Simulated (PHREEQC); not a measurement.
PHREEQC input (ion-association model, phreeqc.dat):

```
SOLUTION 1
  temp 25
  units mmol/kgw
  pH 7 charge
  F 29.3
  N(-3) 8.35
  Si 4.1
END
```

Output (species under 1e-08 mol/kgw left out):

```
Initial solution 1.

-----------------------------Solution composition------------------------------

	Elements           Molality       Moles

	F                 2.930e-02   2.930e-02
	N(-3)             8.350e-03   8.350e-03
	Si                4.100e-03   4.100e-03

----------------------------Description of solution----------------------------

                                       pH  =   2.861      Charge balance
                                       pe  =   4.000
    Specific Conductance (µS/cm,  25°C)  = 1151
                        Density (g/cm³)  =   0.99751
                               Volume (L)  =   1.00333
                        Activity of water  =   1.000
                 Ionic strength (mol/kgw)  =   1.394e-02
                       Mass of water (kg)  =   1.000e+00
                 Total alkalinity (eq/kg)  =  -2.095e-02
                       Temperature (°C)  =  25.00
                  Electrical balance (eq)  =   2.524e-14
 Percent error, 100*(Cat-|An|)/(Cat+|An|)  =   0.00
                               Iterations  =   8
                                  Total H  = 1.110507e+02
                                  Total O  = 5.550636e+01

----------------------------Distribution of species----------------------------

                                               Log       Log       Log    mole V
   Species          Molality    Activity  Molality  Activity     Gamma  cm³/mol

   H+              1.526e-03   1.377e-03    -2.816    -2.861    -0.045      0.00
   H2O             5.551e+01   9.997e-01     1.744    -0.000     0.000     18.07
F             2.930e-02
   SiF6-2          4.064e-03   2.554e-03    -2.391    -2.593    -0.202     42.90
   HF              3.149e-03   3.159e-03    -2.502    -2.500     0.001     12.50
   F-              1.728e-03   1.530e-03    -2.762    -2.815    -0.053     -1.23
   HF2-            2.088e-05   1.854e-05    -4.680    -4.732    -0.052     22.14
N(-3)         8.350e-03
   NH4+            8.350e-03   7.359e-03    -2.078    -2.133    -0.055     18.04
Si            4.100e-03
   SiF6-2          4.064e-03   2.554e-03    -2.391    -2.593    -0.202     42.90
   H4SiO4          3.647e-05   3.659e-05    -4.438    -4.437     0.001     52.08

------------------------------Saturation indices-------------------------------

  Phase               SI** log IAP   log K(298 K,   1 atm)

  Chalcedony       -0.89     -4.44   -3.55  SiO2
  H2(g)           -13.77    -16.87   -3.10  H2
  H2O(g)           -1.50     -0.00    1.50  H2O
  NH3(g)          -10.31     -8.52    1.80  NH3
  O2(g)           -55.74    -58.64   -2.89  O2
  Quartz           -0.46     -4.44   -3.98  SiO2
  SiO2(a)          -1.72     -4.44   -2.71  SiO2

**For a gas, SI = log10(fugacity). Fugacity = pressure * phi / 1 atm.
  For ideal gases, phi = 1.
```

Precipitation was switched off in this run. SiF6-2 is the database's only silicon fluoride. Rows of some solids may be left out of the saturation table. The pe isn't typed and stays at its default of 4, so the indices of metals, sulfur and redox gases mean little. The printed conductance leaves out ions that have no diffusion coefficient in the database.
